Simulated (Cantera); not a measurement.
Standard-state values (1 bar) from the NASA 1993 polynomials, evaluated with Cantera. Values are per mole of reaction as written; species without (g) are pure solids or liquids, kept so even where they would boil at 1 bar.

3 Nb2O5 = 6 NbO2 + O3(g)

| T (K) | ΔH° (kJ) | ΔS° (J/K) | ΔG° (kJ) | log10 K |
|---|---|---|---|---|
| 998 | 1077.5 | 159.0 | 918.8 | -48.09 |
| 1098 | [?] | [?] | [?] | [?] |
| 1198 | 1112.2 | 190.7 | 883.8 | -38.53 |
| 1298 | [?] | [?] | [?] | [?] |
| 1398 | 1115.3 | 193.1 | 845.4 | -31.58 |
| 1498 | [?] | [?] | [?] | [?] |
| 1598 | [?] | [?] | [?] | [?] |
| 1698 | 1119.0 | 195.5 | 787.0 | -24.21 |

### Question
Fill in the missing entries.

### Answer

- 1098, ΔH° (kJ): 1104.3
- 1098, ΔS° (J/K): 183.8
- 1098, ΔG° (kJ): 902.5
- 1098, log10 K: -42.93
- 1298, ΔH° (kJ): 1114.0
- 1298, ΔS° (J/K): 192.1
- 1298, ΔG° (kJ): 864.6
- 1298, log10 K: -34.79
- 1498, ΔH° (kJ): 1116.5
- 1498, ΔS° (J/K): 194.0
- 1498, ΔG° (kJ): 826.0
- 1498, log10 K: -28.80
- 1598, ΔH° (kJ): 1117.7
- 1598, ΔS° (J/K): 194.7
- 1598, ΔG° (kJ): 806.6
- 1598, log10 K: -26.36
